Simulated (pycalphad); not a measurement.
An equivalent pycalphad script:

```python
from pycalphad import Database, equilibrium, calculate, variables as v
import numpy as np
db = Database('COST507.tdb')
comps = ['TI', 'SI', 'VA']
phases = ['BCC_A2', 'DIAMOND_A4', 'HCP_A3', 'LIQUID', 'SI2TI', 'SI3TI5', 'SI4TI5', 'SITI', 'SITI3']
eq = equilibrium(db, comps, phases, {v.X('SI'): 0.236, v.T: np.arange(2600, 499, -75), v.P: 101325, v.N: 1}, output=['HM', 'SM'])
```

Source of the numbers: pycalphad with the COST 507 light-alloy database (1999); pressure 1 atm. These are 1990s assessments: newer ones move some temperatures and phases. Amounts are mole fractions of atoms. Diffusion is slow at the low end, where real alloys seldom reach equilibrium.

Results at three of the temperatures:

```
T = 2450.00 K, P = 101325 Pa, N = 1 mol of atoms
G = -211865 J/mol, H = 52410 J/mol, S = 107.87 J/(mol K)  (SER reference)
chemical potentials (J/mol): Ti -184960, Si -298964
phase             fraction      x(Ti)      x(Si)
LIQUID              1.0000     0.7640     0.2360
```

```
T = 1400.00 K, P = 101325 Pa, N = 1 mol of atoms
G = -114352 J/mol, H = -13982 J/mol, S = 71.69 J/(mol K)  (SER reference)
chemical potentials (J/mol): Ti -74457, Si -243505
phase             fraction      x(Ti)      x(Si)
SITI3               0.9357     0.7500     0.2500
BCC_A2              0.0643     0.9676     0.0324
```

```
T = 1100.00 K, P = 101325 Pa, N = 1 mol of atoms
G = -94025 J/mol, H = -24252 J/mol, S = 63.43 J/(mol K)  (SER reference)
chemical potentials (J/mol): Ti -51529, Si -231597
phase             fraction      x(Ti)      x(Si)
SITI3               0.9429     0.7500     0.2500
HCP_A3              0.0571     0.9952     0.0048
```

Changes of the phase set, refined by bisection:

```tsv
T (K)	phases above	phases below
2087.7	LIQUID	LIQUID + SI3TI5
1613 ± 1	LIQUID + SI3TI5	BCC_A2 + SI3TI5
1443.2	BCC_A2 + SI3TI5	BCC_A2 + SITI3
1139.4	BCC_A2 + SITI3	HCP_A3 + SITI3
```

Database names, with the compositions (at.%) that they take in these runs: SI3TI5: Ti 63 Si 36; SITI3: Ti 75 Si 25. BCC_A2 is bcc; HCP_A3 is hcp.
